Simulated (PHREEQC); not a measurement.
# Nickel, zinc or cadmium bath (model solution)

Solution (34 °C): 0.034 mol/kgw NiSO4, 0.00036 mol/kgw KCl and 0.012 mol/kgw NiCl2. Closed to the air; pH follows from the charge balance.

Model: ion-association model, wateq4f.dat, run in PHREEQC.

Each row changes one thing in this solution. This is a speciation only: nothing precipitates in the calculation.

| case | pH | ionic strength (mol/kgw) | Ni+2 (mol/kgw) | SO4-2 (mol/kgw) | NiSO4 (mol/kgw) | NiCl+ (mol/kgw) | SI of Morenosite (NiSO4:7H2O) |
|---|---|---|---|---|---|---|---|
| as made | 5.90 | 0.111 | 0.0304 | 0.0190 | 0.0149 | 0.000627 | -1.85 |
| 0.00065 mol/kgw (CH3)4NCl added | 5.90 | 0.112 | 0.0304 | 0.0191 | 0.0149 | 0.000642 | -1.85 |
| KCl replaced by MnCl2 at the same molality | 5.90 | 0.112 | 0.0304 | 0.0190 | 0.0149 | 0.000636 | -1.85 |
| temperature from 34 to 45 °C | 5.78 | 0.110 | 0.0301 | 0.0187 | 0.0153 | 0.000609 | -1.95 |
| NiCl2 from 0.012 to 0.0132 mol/kgw | 5.89 | 0.114 | 0.0314 | 0.0189 | 0.0150 | 0.000704 | [?] |
| diluted 100-fold with water | 6.48 | [?] | 0.000439 | 0.000320 | 2.05e-5 | 2.23e-7 | [?] |
| KCl replaced by PbCl2 at the same molality | 5.84 | 0.111 | 0.0305 | 0.0189 | 0.0149 | 0.000635 | -1.85 |
| 0.018 mol/kgw SrBr2 added | 5.89 | 0.156 | 0.0326 | 0.0173 | 0.0116 | 0.000605 | -1.95 |
| NiSO4 from 0.034 to 0.017 mol/kgw | [?] | 0.0750 | 0.0214 | 0.00992 | 0.00706 | 0.000503 | -2.17 |

Fill in the missing entries.


- NiCl2 from 0.012 to 0.0132 mol/kgw, SI of Morenosite (NiSO4:7H2O): -1.84
- diluted 100-fold with water, ionic strength (mol/kgw): 0.00164
- diluted 100-fold with water, SI of Morenosite (NiSO4:7H2O): -4.71
- NiSO4 from 0.034 to 0.017 mol/kgw, pH: 5.91

Some of these states are supersaturated (in Anglesite, Larnakite, Celestite, for instance). In wateq4f.dat the enthalpy of Ni(OH)2 has the wrong sign, so its saturation index can't be trusted away from 25 °C. Away from 25 °C the constants follow the database's enthalpies or fits; those with neither stay at their 25 °C values.
